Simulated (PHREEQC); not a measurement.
Brine: an equilibrium model

Make-up at 25 °C: 4.1 mol KCl, 0.06 mol BaCl2 and 1.6 mol MgCl2 per kg of water. Closed to the air; pH follows from the charge balance.

Model: Pitzer model, pitzer.dat, run in PHREEQC.

Each row changes one thing in this solution. No solid was allowed to form.

| case | pH | MgOH+ (mol/kgw) | SI of Sylvite (KCl) | SI of Carnallite (KMgCl3:6H2O) |
|---|---|---|---|---|
| as made | 4.93 | 1.54e-6 | +0.34 | -1.64 |
| 0.02 mol/kgw Ca(OH)2 added | 9.36 | 0.0399 | (withheld) | -1.67 |
| BaCl2 left out | 4.93 | 1.49e-6 | +0.35 | -1.64 |
| diluted 10-fold with water | 6.58 | (withheld) | -1.82 | -7.48 |
| diluted 5-fold with water | 6.39 | 3.30e-7 | (withheld) | -6.06 |

Q: What belongs in the gaps?

A: 
- 0.02 mol/kgw Ca(OH)2 added, SI of Sylvite (KCl): +0.33
- diluted 10-fold with water, MgOH+ (mol/kgw): 2.30e-7
- diluted 5-fold with water, SI of Sylvite (KCl): -1.25

Some of these states are supersaturated (in Sylvite, Brucite, for instance). In brines, pH and single-ion activities rest on the MacInnes convention.
